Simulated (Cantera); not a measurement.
What does this Cantera script print?

```python
import numpy as np
import cantera as ct

gas_names = """
    C CN CO CO2 C2 CCN CNC C2N2 C2O C3 C3O2 C4 C4N2 C5 N NCO NO NO2 NO3 N2 N2O O O2 O3 Si SiC SiC2 SiN
    SiO SiO2 Si2 Si2C Si2N Si3
""".split()
cond_names = """
    C(gr) Si(cr) Si(L) SiC(b) SiO2(Lqz) SiO2(hqz) SiO2(L) Si2N2O(s) Si3N4(a)
""".split()


def load(file, names, dense=False):
    # The tables refer to 1 bar. Condensed volumes are neglected.
    table = {s.name: s for s in ct.Species.list_from_file(file)}
    out = []
    for n in names:
        d = dict(table[n].input_data)
        d["thermo"] = dict(d["thermo"], **{"reference-pressure": 1e5})
        if dense:
            d["equation-of-state"] = {"model": "constant-volume", "density": "1e6 g/cm^3"}
        out.append(ct.Species.from_dict(d))
    return out


gas = ct.Solution(thermo="ideal-gas", species=load("nasa_gas.yaml", gas_names))
cond = {s.name: ct.Solution(thermo="fixed-stoichiometry", species=[s], name=s.name)
        for s in load("nasa_condensed.yaml", cond_names, dense=True)}
atoms = {
    'SiC': {'Si': 1, 'C': 1},
    'CO2': {'C': 1, 'O': 2},
    'N2': {'N': 2},
}
top_T = {'C(gr)': 4500, 'SiC(b)': 3050, 'Si2N2O(s)': 2100, 'Si3N4(a)': 2400}  # K; cautious upper limits of use, not melting points


def equilibrate(T, P, feed):
    n = {}
    for name, mol in feed.items():
        for a, k in atoms[name].items():
            n[a] = n.get(a, 0.0) + k * mol
    gas.TPX = T, P, n
    mass = sum(n.values()) * gas.mean_molecular_weight
    gas.equilibrate("TP")
    valid = [c for c in cond.values() if c.min_temp <= T <= top_T.get(c.name, c.max_temp)]
    mix = ct.Mixture([(gas, mass / gas.mean_molecular_weight)] + [(c, 0.0) for c in valid])
    mix.T, mix.P = T, P
    mix.equilibrate("TP", solver="gibbs", rtol=1e-10, max_steps=50000)
    return mix


results = []
feed = {'SiC': 1, 'CO2': 0.96, 'N2': 7.4}  # mol
P = 1333.22  # Pa
for T in [1048, 1073, 1098, 1123, 1148, 1173, 1198, 1223, 1248, 1273]:
    mix = equilibrate(T, P, feed)
    results.append((T, P, feed, dict(zip(mix.species_names, mix.species_moles))))

top = {s: max(r[3][s] / sum(r[3][g] for g in gas_names) for r in results) for s in gas_names}
cols = sorted((s for s in top if top[s] > 0.001), key=lambda s: -top[s])[:7]
seen = [c for c in cond_names if any(r[3].get(c, 0) > 1e-12 for r in results)]
print("log10 of partial pressures in bar; condensed amounts in mol")
print(f"{'T/K':>10s}" + "".join(f"{s[:9]:>10s}" for s in cols + seen))
for T, P, feed, n in results:
    ng = sum(n[g] for g in gas_names)
    print(f"{T:10.4g}" + "".join(f"{np.log10(max(n[s] / ng * P / 1e5, 1e-99)):10.3f}" for s in cols)
          + "".join(f"{n.get(c, 0):10.4g}" for c in seen))
```

Output:

```
log10 of partial pressures in bar; condensed amounts in mol
       T/K        N2        CO     C(gr) SiO2(hqz) Si2N2O(s)
      1048    -1.883    -3.624     1.827     0.858   0.07099
      1073    -1.888    -3.420     1.745    0.8037   0.09817
      1098    -1.895    -3.226     1.621    0.7206    0.1397
      1123    -1.906    -3.041     1.433    0.5955    0.2022
      1148    -1.922    -2.867     1.155    0.4099    0.2951
      1173    -1.945    -2.704    0.7453    0.1368    0.4316
      1198    -1.956    -2.643    0.5401         0       0.5
      1223    -1.956    -2.643      0.54         0       0.5
      1248    -1.956    -2.643      0.54         0       0.5
      1273    -1.956    -2.643      0.54         0       0.5
```

These are equilibrium values from Cantera (NASA tables, ideal gas, pure condensed phases), not measurements of a reactor. N2 is the only nitrogen source here; it is nearly inert below about 1500 K, so the nitride shown seldom forms there in practice. Mutual solubility and eutectic melting of coexisting phases are not modelled. The tables hold silica as quartz up to 1696 K and as liquid above; real silica turns to tridymite and cristobalite and melts near 1996 K.
